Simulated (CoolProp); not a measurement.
The fluid at 293.15 K and 0.418 MPa (liquid) is heated at constant pressure to 457 K. The same conditions are run with several fluids, on thermodynamics alone (safety and materials aside).

Computed with CoolProp (reference Helmholtz-energy equation of state of each fluid (n-butane: Bücker 2006; acetone: Lemmon 2006; cis-2-butene: Lemmon 2005; R11: Jacobsen 1992; dimethyl carbonate: Zhou 2011)).

| fluid | heat (kJ/kg) | final density (kg/m³) |
|---|---|---|
| n-butane | 703 | 6.59 |
| acetone | 779 | 6.75 |
| cis-2-butene | 685 | 6.36 |
| R11 | 284 | 15.7 |
| dimethyl carbonate | 640 | 10.5 |
